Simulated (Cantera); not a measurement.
Standard-state values (1 bar) from the NASA 1993 polynomials, evaluated with Cantera. Values are per mole of reaction as written; species without (g) are pure solids or liquids, kept so even where they would boil at 1 bar. VO: taken at fixed stoichiometry.

2 VO + H2O2(g) ⇌ V2O3 + H2O(g)

```tsv
T (K)	ΔH° (kJ)	ΔS° (J/K)	ΔG° (kJ)	log10 K	condensed phases
300	___	___	___	___	VO(s), V2O3(s)
2173	-571.0	-77.3	-403.0	9.69	VO(l), V2O3(s)
2198	___	___	___	___	VO(l), V2O3(s)
2223	___	___	___	___	VO(l), V2O3(s)
2248	___	___	___	___	VO(l), V2O3(s)
2273	-568.0	-76.0	-395.3	9.08	VO(l), V2O3(s)
2298	-567.3	-75.6	-393.4	8.94	VO(l), V2O3(s)
2323	-566.5	-75.3	-391.6	8.80	VO(l), V2O3(s)
```

### Question
What belongs in the gaps?

### Answer

- 300, ΔH° (kJ): -460.7
- 300, ΔS° (J/K): -25.6
- 300, ΔG° (kJ): -453.0
- 300, log10 K: 78.88
- 2198, ΔH° (kJ): -570.3
- 2198, ΔS° (J/K): -77.0
- 2198, ΔG° (kJ): -401.1
- 2198, log10 K: 9.53
- 2223, ΔH° (kJ): -569.6
- 2223, ΔS° (J/K): -76.7
- 2223, ΔG° (kJ): -399.2
- 2223, log10 K: 9.38
- 2248, ΔH° (kJ): -568.8
- 2248, ΔS° (J/K): -76.3
- 2248, ΔG° (kJ): -397.2
- 2248, log10 K: 9.23
